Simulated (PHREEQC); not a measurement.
PHREEQC input (ion-association model, phreeqc.dat):

```
SOLUTION 1
  temp 25
  units mmol/kgw
  pH 7 charge
  S(6) 48
  Si 0.0033
  P 1.6
  K 1.6
END
```

Output:

```
Initial solution 1.

-----------------------------Solution composition------------------------------

	Elements           Molality       Moles

	K                 1.600e-03   1.600e-03
	P                 1.600e-03   1.600e-03
	S(6)              4.800e-02   4.800e-02
	Si                3.300e-06   3.300e-06

----------------------------Description of solution----------------------------

                                       pH  =   1.297      Charge balance
                                       pe  =   4.000
    Specific Conductance (µS/cm,  25°C)  = 21061
                        Density (g/cm³)  =   1.00027
                               Volume (L)  =   1.00465
                        Activity of water  =   0.998
                 Ionic strength (mol/kgw)  =   7.553e-02
                       Mass of water (kg)  =   1.000e+00
                 Total alkalinity (eq/kg)  =  -9.600e-02
                       Temperature (°C)  =  25.00
                  Electrical balance (eq)  =  -4.220e-13
 Percent error, 100*(Cat-|An|)/(Cat+|An|)  =  -0.00
                               Iterations  =  10
                                  Total H  = 1.111116e+02
                                  Total O  = 5.570463e+01

----------------------------Distribution of species----------------------------

                                               Log       Log       Log    mole V
   Species          Molality    Activity  Molality  Activity     Gamma  cm³/mol

   H+              6.034e-02   5.050e-02    -1.219    -1.297    -0.077      0.00
   OH-             2.557e-13   2.001e-13   -12.592   -12.699    -0.107     -3.80
   H2O             5.551e+01   9.981e-01     1.744    -0.001     0.000     18.07
H(0)          3.548e-14
   H2              1.774e-14   1.805e-14   -13.751   -13.743     0.008     28.61
K             1.600e-03
   K+              1.541e-03   1.209e-03    -2.812    -2.918    -0.105      9.21
   KSO4-           5.878e-05   4.731e-05    -4.231    -4.325    -0.094     34.33
   KHPO4-          6.740e-13   5.425e-13   -12.171   -12.266    -0.094     38.43
O(0)          0.000e+00
   O2              0.000e+00   0.000e+00   -64.902   -64.895     0.008     30.40
P             1.600e-03
   H3PO4           1.367e-03   1.391e-03    -2.864    -2.857     0.008     47.41
   H2PO4-          2.325e-04   1.872e-04    -3.634    -3.728    -0.094     33.52
   HPO4-2          5.601e-10   2.301e-10    -9.252    -9.638    -0.386      7.63
   KHPO4-          6.740e-13   5.425e-13   -12.171   -12.266    -0.094     38.43
   PO4-3           1.736e-20   2.054e-21   -19.761   -20.687    -0.927    -21.25
S(6)          4.800e-02
   HSO4-           3.429e-02   2.734e-02    -1.465    -1.563    -0.098     40.50
   SO4-2           1.365e-02   5.569e-03    -1.865    -2.254    -0.389     15.43
   KSO4-           5.878e-05   4.731e-05    -4.231    -4.325    -0.094     34.33
Si            3.300e-06
   H4SiO4          3.300e-06   3.358e-06    -5.481    -5.474     0.008     52.08
   H3SiO4-         1.243e-14   9.805e-15   -13.906   -14.009    -0.103     28.20
   H2SiO4-2        3.146e-26   1.321e-26   -25.502   -25.879    -0.377     (0)

------------------------------Saturation indices-------------------------------

  Phase               SI** log IAP   log K(298 K,   1 atm)

  Chalcedony       -1.92     -5.47   -3.55  SiO2
  H2(g)           -10.64    -13.74   -3.10  H2
  H2O(g)           -1.50     -0.00    1.50  H2O
  O2(g)           -62.00    -64.89   -2.89  O2
  Quartz           -1.49     -5.47   -3.98  SiO2
  SiO2(a)          -2.76     -5.47   -2.71  SiO2

**For a gas, SI = log10(fugacity). Fugacity = pressure * phi / 1 atm.
  For ideal gases, phi = 1.
```

No solid was allowed to form. Species that the database lacks are ignored. Rows of some solids may be left out of the saturation table. The pe isn't typed and stays at its default of 4, so the indices of metals, sulfur and redox gases mean little.
